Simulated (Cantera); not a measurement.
Feed: 1 mol Si, 2 mol Br2, 5.2 mol H2, at 1323 K and 0.133 bar.

Method: chemical equilibrium by Gibbs-energy minimisation in Cantera with the NASA 1993 tables (ideal gas, pure condensed phases). Candidate condensed phases: Br2, Si; 19 gas species. The tables' values for SiBr3 are old estimates; treat these amounts as uncertain. Equilibrium is a limit: real reactors are often held back by kinetics, nucleation or transport.

Base state: H2 0.675, HBr 0.177, SiBr2 0.0799, SiBr4 0.0508, SiBr3 0.0104, SiHBr3 0.00603, SiH2Br2 0.000342, Br 0.000200 (mole fractions); condensed: gas only.

**Question.** What changes in the equilibrium state with this change: H2 from 5.2 to 75 mol?

**Answer.** 
| species | before | after |
|---|---|---|
| H2 | 0.675 | 0.953 |
| HBr | 0.177 | 0.0432 |
| SiBr2 | 0.0799 | 0.00388 |
| SiBr4 | 0.0508 | 0.000104 |
| SiBr3 | 0.0104 | 0.000104 |
| SiHBr3 | 0.00603 | 7.15e-5 |
| SiH2Br2 | 0.000342 | 2.34e-5 |
| Br | 0.000200 | 4.12e-5 |
| Si(s), mol | 0 | 0.678 |
